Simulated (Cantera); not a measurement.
A closed system holds: 1 mol SiO2, a varied amount of C, 0.51 mol H2, held at 5.00 bar.

These are equilibrium values from Cantera (NASA tables, ideal gas, pure condensed phases), not measurements of a reactor. Candidate condensed phases: C, C6H6, C7H8, C8H18, H2O, Si, SiC, SiO2; 123 gas species. Mutual solubility and eutectic melting of coexisting phases are not modelled. The tables hold silica as quartz up to 1696 K and as liquid above; real silica turns to tridymite and cristobalite and melts near 1996 K. Rates play no part.

Q: What condenses at these points (T in K, n(C) in mol): (2048, 1.5); (1748, 0.47); (1598, 2.2); (1448, 3.3); (2198, 2.2); (1148, 4.9); (1898, 0.7); (2198, 4.9)?

A: 
| T (K) | n(C) in mol | condensed phases | Si condensed (%) |
|---|---|---|---|
| 2048 | 1.5 | SiC + SiO2 | 93.7 |
| 1748 | 0.47 | C + SiC + SiO2 | 100.0 |
| 1598 | 2.2 | C + SiC + SiO2 | 100.0 |
| 1448 | 3.3 | C + SiC + SiO2 | 100.0 |
| 2198 | 2.2 | SiC | 60.0 |
| 1148 | 4.9 | C + SiO2 | 100.0 |
| 1898 | 0.7 | SiC + SiO2 | 99.5 |
| 2198 | 4.9 | C + SiC | 97.2 |
